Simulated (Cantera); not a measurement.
# Silicon carbide growth: CH₃SiH₃ + C₂H₄ + H₂ + CH₄

A closed system holds: 1 mol CH₃SiH₃, a varied amount of C₂H₄, 190 mol H₂, 0.054 mol CH₄, equilibrated at 100000 Pa.

Cantera equilibrium calculation (NASA polynomials, part measured and part estimated; ideal gas, pure solids and liquids). Candidate condensed phases: C, C₆H₆, C₇H₈, C₈H₁₈, Si, SiC; 87 gas species. The feed counts by its element totals alone. Rates play no part.

Stable condensed phases:

```
T in K \ n(C₂H₄) in mol
         0.041 0.054 0.072 0.094  0.12  0.16  0.22  0.28  0.37  0.49  0.65  0.86   1.1
   2323      A     A     A     A     A     A     A     A     A     A     A     A     B
   2223      A     A     A     A     A     A     A     A     A     A     B     B     B
   2123      A     A     A     A     A     A     A     A     B     B     B     B     B
   2023      A     A     A     A     A     A     B     B     B     B     B     B     B
   1923      A     A     A     A     B     B     B     B     B     B     B     B     B
   1823      A     A     A     B     B     B     B     B     B     B     B     B     B
   1723      A     A     A     B     B     B     B     B     B     B     B     B     B
   1623      A     A     A     A     A     B     B     B     B     B     B     B     B
   1523      A     A     A     A     A     A     B     B     B     B     B     B     B
   1423      A     A     A     A     A     A     A     A     B     B     B     B     B
   1323      A     A     A     A     A     A     A     A     A     A     B     B     B
   1223      A     A     A     A     A     A     A     A     A     A     A     A     A
```

A: SiC; B: C + SiC.
